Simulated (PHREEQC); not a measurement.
PHREEQC input (ion-association model, phreeqc.dat):

```
SOLUTION 1
  temp 25
  units mmol/kgw
  pH 7 charge
  Cl 13
  S(6) 0.049
  Mg 0.049
END
```

Output (species under 1e-10 mol/kgw left out):

```
Initial solution 1.

-----------------------------Solution composition------------------------------

	Elements           Molality       Moles

	Cl                1.300e-02   1.300e-02
	Mg                4.900e-05   4.900e-05
	S(6)              4.900e-05   4.900e-05

----------------------------Description of solution----------------------------

                                       pH  =   1.930      Charge balance
                                       pe  =   4.000
    Specific Conductance (µS/cm,  25°C)  = 5113
                        Density (g/cm³)  =   0.99729
                               Volume (L)  =   1.00320
                        Activity of water  =   1.000
                 Ionic strength (mol/kgw)  =   1.315e-02
                       Mass of water (kg)  =   1.000e+00
                 Total alkalinity (eq/kg)  =  -1.300e-02
                       Temperature (°C)  =  25.00
                  Electrical balance (eq)  =   5.357e-12
 Percent error, 100*(Cat-|An|)/(Cat+|An|)  =   0.00
                               Iterations  =   9
                                  Total H  = 1.110254e+02
                                  Total O  = 5.550641e+01

----------------------------Distribution of species----------------------------

                                               Log       Log       Log    mole V
   Species          Molality    Activity  Molality  Activity     Gamma  cm³/mol

   H+              1.298e-02   1.174e-02    -1.887    -1.930    -0.044      0.00
   H2O             5.551e+01   9.996e-01     1.744    -0.000     0.000     18.07
Cl            1.300e-02
   Cl-             1.300e-02   1.155e-02    -1.886    -1.937    -0.051     18.15
Mg            4.900e-05
   Mg+2            4.887e-05   3.147e-05    -4.311    -4.502    -0.191    -21.57
   MgSO4           1.258e-07   1.262e-07    -6.900    -6.899     0.001      5.84
S(6)          4.900e-05
   SO4-2           2.695e-05   1.711e-05    -4.569    -4.767    -0.197     14.83
   HSO4-           2.192e-05   1.952e-05    -4.659    -4.710    -0.050     40.35
   MgSO4           1.258e-07   1.262e-07    -6.900    -6.899     0.001      5.84

------------------------------Saturation indices-------------------------------

  Phase               SI** log IAP   log K(298 K,   1 atm)

  H2(g)           -11.91    -15.01   -3.10  H2
  H2O(g)           -1.50     -0.00    1.50  H2O
  O2(g)           -59.47    -62.36   -2.89  O2

**For a gas, SI = log10(fugacity). Fugacity = pressure * phi / 1 atm.
  For ideal gases, phi = 1.
```

Precipitation was switched off in this run. Species that the database lacks are ignored. Rows of some solids may be left out of the saturation table. The pe isn't typed and stays at its default of 4, so the indices of metals, sulfur and redox gases mean little.
